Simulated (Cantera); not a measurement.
Source: NASA polynomial tables (part measured, part estimated), evaluated in Cantera. Values are per mole of reaction as written; species without (g) are pure solids or liquids, kept so even where they would boil at 1 bar.

3 Ca + O3(g) + SF6(g) ⇌ SO3(g) + 3 CaF2

| T (K) | ΔH° (kJ) | ΔS° (J/K) | ΔG° (kJ) | log10 K |
|---|---|---|---|---|
| 1173 | ___ | ___ | ___ | ___ |
| 1223 | -2989.4 | -172.0 | -2779.0 | 118.69 |
| 1273 | ___ | ___ | ___ | ___ |
| 1323 | -2984.0 | -167.8 | -2762.0 | 109.05 |
| 1373 | ___ | ___ | ___ | ___ |
| 1423 | -2977.8 | -163.3 | -2745.4 | 100.78 |
| 1473 | ___ | ___ | ___ | ___ |

Fill in the missing entries.


- 1173, ΔH° (kJ): -2991.7
- 1173, ΔS° (J/K): -174.0
- 1173, ΔG° (kJ): -2787.6
- 1173, log10 K: 124.13
- 1273, ΔH° (kJ): -2986.8
- 1273, ΔS° (J/K): -170.0
- 1273, ΔG° (kJ): -2770.4
- 1273, log10 K: 113.68
- 1373, ΔH° (kJ): -2981.0
- 1373, ΔS° (J/K): -165.6
- 1373, ΔG° (kJ): -2753.7
- 1373, log10 K: 104.76
- 1473, ΔH° (kJ): -2957.3
- 1473, ΔS° (J/K): -149.0
- 1473, ΔG° (kJ): -2737.9
- 1473, log10 K: 97.09
